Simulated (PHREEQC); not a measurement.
Part of a PHREEQC output (ion-association model, phreeqc.dat) (species under 1e-09 mol/kgw left out):

```
Initial solution 1.

-----------------------------Solution composition------------------------------

	Elements           Molality       Moles

	K                 2.300e-01   2.300e-01
	Si                1.400e-04   1.400e-04

----------------------------Description of solution----------------------------

                                       pH  =  12.096      Charge balance
                                       pe  =   4.000
    Specific Conductance (µS/cm,  65°C)  = 97994
                        Density (g/cm³)  =   0.99164
                               Volume (L)  =   1.02146
                        Activity of water  =   0.992
                 Ionic strength (mol/kgw)  =   2.301e-01
                       Mass of water (kg)  =   1.000e+00
                 Total alkalinity (eq/kg)  =   2.300e-01
                       Temperature (°C)  =  65.00
                  Electrical balance (eq)  =   1.305e-15
 Percent error, 100*(Cat-|An|)/(Cat+|An|)  =   0.00
                               Iterations  =  10
                                  Total H  = 1.112425e+02
                                  Total O  = 5.573655e+01

----------------------------Distribution of species----------------------------

                                               Log       Log       Log    mole V
   Species          Molality    Activity  Molality  Activity     Gamma  cm³/mol

   OH-             2.298e-01   1.556e-01    -0.639    -0.808    -0.169     -3.21
   H2O             5.551e+01   9.922e-01     1.744    -0.003     0.000     18.37
K             2.300e-01
   K+              2.300e-01   1.570e-01    -0.638    -0.804    -0.166     10.23
Si            1.400e-04
   H2SiO4-2        8.791e-05   2.384e-05    -4.056    -4.623    -0.567     (0)
   H3SiO4-         5.203e-05   3.590e-05    -4.284    -4.445    -0.161     28.45
   H4SiO4          6.218e-08   6.557e-08    -7.206    -7.183     0.023     49.88

------------------------------Saturation indices-------------------------------

  Phase               SI** log IAP   log K(338 K,   1 atm)

  Chalcedony       -4.03     -7.18   -3.14  SiO2
  H2(g)           -32.36    -35.49   -3.14  H2
  H2O(g)           -0.61     -0.00    0.61  H2O
  O2(g)            -6.94    -10.02   -3.08  O2
  Quartz           -3.72     -7.18   -3.46  SiO2
  SiO2(a)          -4.75     -7.18   -2.42  SiO2

**For a gas, SI = log10(fugacity). Fugacity = pressure * phi / 1 atm.
  For ideal gases, phi = 1.
```

### Question
What share of the Si does its main species hold, and what mean charge does dissolved Si carry?

### Answer
H2SiO4-2 holds 63 % of the Si; over all its species the charge per Si is -1.63.

This is a speciation only: nothing precipitates in the calculation. Species that the database lacks are ignored. At this temperature some constants are extrapolated from 25 °C, and those without enthalpy data are left unchanged. Rows of some solids may be left out of the saturation table. The pe isn't typed and stays at its default of 4, so the indices of metals, sulfur and redox gases mean little. Solids whose constants lack an enthalpy keep their 25 °C log K in the table.
